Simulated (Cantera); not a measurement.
Cantera with NASA thermochemical tables; ideal gases at 1 bar, condensed phases pure. Values are per mole of reaction as written; species without (g) are pure solids or liquids, kept so even where they would boil at 1 bar.

N2O(g) + 3 SrO ⇌ 3 Sr + 2 NO2(g)

```json
[
 {"T (K)": "1025", "ΔH° (kJ)": "1748.1", "ΔS° (J/K)": "232.7", "ΔG° (kJ)": "1509.6", "log10 K": "-76.93", "condensed phases": "SrO(s), Sr(s)"},
 {"T (K)": "1075", "ΔH° (kJ)": "…", "ΔS° (J/K)": "…", "ΔG° (kJ)": "…", "log10 K": "…", "condensed phases": "SrO(s), Sr(l)"},
 {"T (K)": "1125", "ΔH° (kJ)": "1771.0", "ΔS° (J/K)": "254.7", "ΔG° (kJ)": "1484.4", "log10 K": "-68.92", "condensed phases": "SrO(s), Sr(l)"},
 {"T (K)": "1175", "ΔH° (kJ)": "1770.5", "ΔS° (J/K)": "254.3", "ΔG° (kJ)": "1471.7", "log10 K": "-65.42", "condensed phases": "SrO(s), Sr(l)"},
 {"T (K)": "1225", "ΔH° (kJ)": "1770.0", "ΔS° (J/K)": "253.9", "ΔG° (kJ)": "1459.0", "log10 K": "-62.21", "condensed phases": "SrO(s), Sr(l)"},
 {"T (K)": "1275", "ΔH° (kJ)": "1769.5", "ΔS° (J/K)": "253.5", "ΔG° (kJ)": "1446.3", "log10 K": "-59.25", "condensed phases": "SrO(s), Sr(l)"},
 {"T (K)": "1325", "ΔH° (kJ)": "1768.9", "ΔS° (J/K)": "253.0", "ΔG° (kJ)": "1433.7", "log10 K": "-56.52", "condensed phases": "SrO(s), Sr(l)"},
 {"T (K)": "1375", "ΔH° (kJ)": "…", "ΔS° (J/K)": "…", "ΔG° (kJ)": "…", "log10 K": "…", "condensed phases": "SrO(s), Sr(l)"}
]
```

Task: Complete the blanks.

Result: 
- 1075, ΔH° (kJ): 1771.4
- 1075, ΔS° (J/K): 255.1
- 1075, ΔG° (kJ): 1497.2
- 1075, log10 K: -72.75
- 1375, ΔH° (kJ): 1768.3
- 1375, ΔS° (J/K): 252.6
- 1375, ΔG° (kJ): 1421.0
- 1375, log10 K: -53.98
